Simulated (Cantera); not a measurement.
## Reactions in the system Cr-H-N-O

Standard-state values (1 bar) from the NASA 1993 polynomials, evaluated with Cantera. Values are per mole of reaction as written; species without (g) are pure solids or liquids, kept so even where they would boil at 1 bar.

NO₂(g) + 3 CrN ⇌ 2 N₂O(g) + 3 Cr

```csv
T (K),ΔH° (kJ),ΔS° (J/K),ΔG° (kJ),log10 K
300,480.8,158.8,433.2,-75.42
1073,468.1,133.7,324.7,-15.81
1173,468.0,133.6,311.3,-13.86
1273,468.3,133.8,298.0,-12.23
1373,469.1,134.4,284.6,-10.83
1473,470.3,135.3,271.1,-9.61
1573,472.1,136.4,257.5,-8.55
1673,474.3,137.8,243.8,-7.61
1773,477.1,139.4,229.9,-6.77
1873,480.3,141.2,215.9,-6.02
```

NO(g) + H₂O(g) + Cr ⇌ 2 OH(g) + CrN

| T (K) | ΔH° (kJ) | ΔS° (J/K) | ΔG° (kJ) | log10 K |
|---|---|---|---|---|
| 300 | 112.0 | -18.4 | 117.5 | -20.46 |
| 1073 | 122.1 | 0.4 | 121.6 | -5.92 |
| 1173 | 122.6 | 0.9 | 121.5 | -5.41 |
| 1273 | 122.9 | 1.2 | 121.4 | -4.98 |
| 1373 | 123.1 | 1.3 | 121.3 | -4.62 |
| 1473 | 123.0 | 1.3 | 121.2 | -4.30 |
| 1573 | 122.8 | 1.1 | 121.1 | -4.02 |
| 1673 | 122.4 | 0.8 | 121.0 | -3.78 |
| 1773 | 121.8 | 0.5 | 120.9 | -3.56 |
| 1873 | 121.0 | 0.0 | 120.9 | -3.37 |
